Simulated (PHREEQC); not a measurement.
Part of a PHREEQC output (ion-association model, wateq4f.dat) (species under 1e-09 mol/kgw left out):

```
Initial solution 1.

-----------------------------Solution composition------------------------------

	Elements           Molality       Moles

	Cl                1.830e-01   1.830e-01
	N(5)              3.200e-03   3.200e-03
	Na                7.100e-02   7.100e-02
	Ni                5.760e-02   5.760e-02

----------------------------Description of solution----------------------------

                                       pH  =   5.827      Charge balance
                                       pe  =   4.000
                        Activity of water  =   0.995
                 Ionic strength (mol/kgw)  =   2.257e-01
                       Mass of water (kg)  =   1.000e+00
                 Total alkalinity (eq/kg)  =   3.682e-16
                       Temperature (°C)  =  25.00
                  Electrical balance (eq)  =   1.512e-13
 Percent error, 100*(Cat-|An|)/(Cat+|An|)  =   0.00
                               Iterations  =   5
                                  Total H  = 1.110124e+02
                                  Total O  = 5.551582e+01

----------------------------Distribution of species----------------------------

                                               Log       Log       Log    mole V
   Species          Molality    Activity  Molality  Activity     Gamma  cm³/mol

   H+              1.876e-06   1.488e-06    -5.727    -5.827    -0.101      0.00
   OH-             9.603e-09   6.694e-09    -8.018    -8.174    -0.157     (0)
   H2O             5.551e+01   9.948e-01     1.744    -0.002     0.000     18.07
Cl            1.830e-01
   Cl-             1.730e-01   1.215e-01    -0.762    -0.915    -0.153     (0)
   NiCl+           6.169e-03   4.576e-03    -2.210    -2.340    -0.130     (0)
   NiCl2           1.917e-03   2.019e-03    -2.717    -2.695     0.023     (0)
N(5)          3.200e-03
   NO3-            3.200e-03   2.188e-03    -2.495    -2.660    -0.165     (0)
Na            7.100e-02
   Na+             7.100e-02   5.236e-02    -1.149    -1.281    -0.132     (0)
Ni            5.760e-02
   Ni+2            4.951e-02   1.499e-02    -1.305    -1.824    -0.519     (0)
   NiCl+           6.169e-03   4.576e-03    -2.210    -2.340    -0.130     (0)
   NiCl2           1.917e-03   2.019e-03    -2.717    -2.695     0.023     (0)
   NiOH+           1.865e-06   1.384e-06    -5.729    -5.859    -0.130     (0)

------------------------------Saturation indices-------------------------------

  Phase               SI** log IAP   log K(298 K,   1 atm)

  Bunsenite        -2.62      9.83   12.45  NiO
  H2(g)           -19.65    -22.80   -3.15  H2
  H2O(g)           -1.51     -0.00    1.51  H2O
  Halite           -3.78     -2.20    1.58  NaCl
  Ni(OH)2          -0.97      9.83   10.80  Ni(OH)2
  O2(g)           -43.88    -46.77   -2.89  O2

**For a gas, SI = log10(fugacity). Fugacity = pressure * phi / 1 atm.
  For ideal gases, phi = 1.
```

What share of the Cl does its main species hold, and what mean charge does dissolved Cl carry?

Cl- holds 95 % of the Cl; over all its species the charge per Cl is -0.91.

This is a speciation only: nothing precipitates in the calculation. Rows of some solids may be left out of the saturation table. The pe isn't typed and stays at its default of 4, so the indices of metals, sulfur and redox gases mean little.
